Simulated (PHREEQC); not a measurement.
Make-up at 25 °C: 0.0066 mol HCl, 0.22 mol FeSO4 and 0.022 mol Na2SO4 per kg of water. Closed to the air; pH follows from the charge balance.

Equilibrium calculation in PHREEQC: ion-association model, phreeqc.dat.

Task: Give the saturation index SI = log(IAP/K) of Halite (NaCl), Melanterite (FeSO4:7H2O), before anything precipitates. Which could form?

Result: Halite -5.51; Melanterite -0.97. All of them are undersaturated. (pH 2.94.)
